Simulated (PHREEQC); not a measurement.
Dissolve 2.6 mmol/kgw CO2, 6.4 mmol/kgw KF and 1.8 mmol/kgw TMAH at 41 °C. Closed to the air; pH follows from the charge balance.

Computed with PHREEQC (ion-association model, phreeqc.dat).

Each row changes one thing in this solution. Precipitation was switched off in this run.

```
case                                              pH  ionic strength (mol/kgw)  HCO3- (mol/kgw)  CO2 (mol/kgw)  HF (mol/kgw)  CO3-2 (mol/kgw)
----------------------------------------------  ----  ------------------------  ---------------  -------------  ------------  ---------------
as made                                         6.61                   0.00820          0.00180       0.000798       2.88e-6          5.89e-7
diluted 100-fold with water                     6.65                   8.22e-5          1.81e-5        7.89e-6       2.85e-8          5.09e-9
TMAH replaced by (CH3)4NF at the same molality  5.04                   0.00821         0.000149        0.00245      0.000135          1.31e-9
temperature from 41 to 50 °C                    6.60                   0.00820          0.00180       0.000797       3.50e-6          6.37e-7
0.0001 mol/kgw H3PO4 added                      6.52                   0.00822          0.00168       0.000919       3.56e-6          4.44e-7
diluted 5-fold with water                       6.63                   0.00164         0.000360       0.000159       5.78e-7          1.07e-7
temperature from 41 to 10 °C                    6.78                   0.00820          0.00180       0.000799       1.12e-6          4.58e-7
```

(CH3)4N+ isn't in the database: it is added as a free cation with an ion size of 4 Å. Constants without temperature data keep their 25 °C values here.
